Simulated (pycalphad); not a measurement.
## Effect of Si content in Cu-Si

CALPHAD calculation (pycalphad, COST 507 light-alloy database (1999)), 1 atm. The data set is of 1999 and partly superseded. Phase fractions are per mole of atoms.

Task: One of these alloys has its liquidus at 1338 K, its solidus at 1074 K, and holds CU19SI6_ETA 0.66, diamond (Si) 0.34 at 750 K. Which?
A. Cu-12.75Si (wt.%)
B. Cu-5.898Si (wt.%)
C. Cu-20.8Si (wt.%)
D. Cu-30.4Si (wt.%)

Result: D, Cu-30.4Si (wt.%). The others: Cu-5.898Si (wt.%), liquidus 1188, solidus 1125; Cu-12.75Si (wt.%), liquidus 1130, solidus 1074; Cu-20.8Si (wt.%), liquidus 1197, solidus 1074

Database names, with the compositions (at.%) that they take in these runs: CU19SI6_ETA: Cu 76 Si 24.
